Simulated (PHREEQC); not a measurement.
Make-up at 25 °C: 0.015 mol/kgw MgCl2, 0.0065 mol/kgw Na2CO3 and 0.061 mol/kgw NaCl. Closed to the air; pH follows from the charge balance.

Model: Pitzer model, pitzer.dat, run in PHREEQC.

**Question.** Give the saturation index SI = log(IAP/K) of Nahcolite (NaHCO3), Natron (Na2CO3:10H2O), Magnesite (MgCO3), Halite (NaCl), Brucite (Mg(OH)2), before anything precipitates. Which could form?

**Answer.** Nahcolite -4.09; Natron -4.75; Magnesite +2.38; Halite -3.98; Brucite +1.52. Supersaturated: Magnesite, Brucite. (pH 10.50.)
